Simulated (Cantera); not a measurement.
Input: 1 mol SiC, 1.9 mol CO₂, 27 mol N₂, equilibrated at 750 Torr.

Equilibrium computed with Cantera from the NASA thermochemical tables; the gas is ideal and each condensed phase is pure. Candidate condensed phases: C, Si, SiC, SiO₂, Si₂N₂O, Si₃N₄; 34 gas species. N₂ is the only nitrogen source here; it is nearly inert below about 1500 K, so the nitride shown seldom forms there in practice. Mutual solubility and eutectic melting of coexisting phases are not modelled. The tables hold silica as quartz up to 1696 K and as liquid above; real silica turns to tridymite and cristobalite and melts near 1996 K. Kinetics and transport are ignored.

Q: What share of the Si ends up in condensed phases as a function of T (K), at 1023, 1123, 1223, 1323, 1423, 1523, 1623, 1723, 1823, 1923, 2023, 2123, 2223?

A: 
```json
[
 {"T (K)": "1023", "Si condensed (%)": "100.0", "as": "SiO₂(β-quartz)"},
 {"T (K)": "1123", "Si condensed (%)": "100.0", "as": "SiO₂(β-quartz)"},
 {"T (K)": "1223", "Si condensed (%)": "100.0", "as": "SiO₂(β-quartz)"},
 {"T (K)": "1323", "Si condensed (%)": "100.0", "as": "SiO₂(β-quartz) + Si₂N₂O(s)"},
 {"T (K)": "1423", "Si condensed (%)": "100.0", "as": "SiO₂(β-quartz) + Si₂N₂O(s)"},
 {"T (K)": "1523", "Si condensed (%)": "100.0", "as": "SiO₂(β-quartz) + Si₂N₂O(s)"},
 {"T (K)": "1623", "Si condensed (%)": "99.9", "as": "SiO₂(β-quartz) + Si₂N₂O(s)"},
 {"T (K)": "1723", "Si condensed (%)": "98.8", "as": "SiO₂(condensed) + Si₂N₂O(s)"},
 {"T (K)": "1823", "Si condensed (%)": "92.0", "as": "SiO₂(condensed) + Si₂N₂O(s)"},
 {"T (K)": "1923", "Si condensed (%)": "55.9", "as": "SiO₂(condensed) + Si₂N₂O(s)"},
 {"T (K)": "2023", "Si condensed (%)": "20.0", "as": "Si₂N₂O(s)"},
 {"T (K)": "2123", "Si condensed (%)": "4.8", "as": "SiC(s)"},
 {"T (K)": "2223", "Si condensed (%)": "4.4", "as": "SiC(s)"}
]
```
